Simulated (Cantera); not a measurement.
Input: 1 mol Ti, 3.7 mol N₂, 23 mol H₂, equilibrated at 59.0 mbar.

Equilibrium computed with Cantera from the NASA thermochemical tables; the gas is ideal and each condensed phase is pure. Candidate condensed phases: Ti, TiN; 10 gas species. TiN: taken at fixed stoichiometry. Equilibrium is a limit: real reactors are often held back by kinetics, nucleation or transport. All values below are at 1752 °C.

Base state: H₂ 0.871, N₂ 0.122, H 0.00739 (mole fractions); condensed: TiN(s).

### Question
What changes in the equilibrium state with this change: Ti replaced by TiCl₄?

### Answer
```tsv
species	before	after
H₂	0.871	0.742
HCl	0	0.132
N₂	0.122	0.115
TiCl₂	0	0.00169
TiCl₃	0	0.00153
Cl	0	0.000903
TiCl	0	3.64e-5
TiCl₄	0	1.35e-5
TiN(s), mol	1.000	0.907
```
The tables' values for TiCl₂ are old estimates; treat these amounts as uncertain. Further candidate phases: NH₄Cl, TiCl₂, TiCl₃, TiCl₄.
